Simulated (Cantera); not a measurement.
An adiabatic, constant-pressure homogeneous reactor starts with CH3OH : O2 : N2 : H2O = 1 : 1.36 : 5.13 : 0.036 (molar parts), equivalence ratio 1.1, at 1598 K and 3.75 atm.

Cantera simulation using GRI-Mech 3.0 (53 species, 325 reactions); the numbers are that mechanism's predictions, not measurements. GRI-Mech 3.0 was tuned for natural gas; its chemistry of methanol as a main component is partial and can be far from experiment.

Q: Predict: time of steepest temperature rise; temperature at 2.00 s; equilibrium temperature; x(O2) at 2.00 s; x(CH2O) at 2.00 s; x(H2O2) at 2.00 s; x(NO) at 2.00 s.

A: 
```
Quantity                                                            Result
---------------------------------  ---------------------------------------
time of steepest temperature rise                                  28.5 µs
temperature at 2.00 s                                               2849 K
equilibrium temperature                                             2849 K
x(O2) at 2.00 s                      0.0132 (gas-phase equilibrium 0.0132)
x(CH2O) at 2.00 s                  1.98e-9 (gas-phase equilibrium 1.98e-9)
x(H2O2) at 2.00 s                  6.21e-7 (gas-phase equilibrium 6.21e-7)
x(NO) at 2.00 s                    0.00865 (gas-phase equilibrium 0.00865)
```
